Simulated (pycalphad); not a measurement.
Computed with pycalphad from the COST 507 light-alloy database (1999), at 1 atm. No gas phase is included, though pure Mg would boil below 1650 K. The database dates from 1999; later assessments differ in places, in temperatures and in the compounds included. Kinetics are ignored, which matters at the lower temperatures.

## Mg-3.094Si-25.75Cu (wt.%): equilibrium cooling sequence

| T (K) | phases above | phases below |
|---|---|---|
| 883.1 | liquid | liquid + MG2SI |
| 800.4 | liquid + MG2SI | hcp + liquid + MG2SI |
| 751.5 | hcp + liquid + MG2SI | CUMG2 + hcp + MG2SI |

Changes were sought between steps of 40 K, so a narrower field can be missed.

Database names, with the compositions (at.%) that they take in these runs: MG2SI: Mg 67 Si 33; CUMG2: Mg 67 Cu 33.
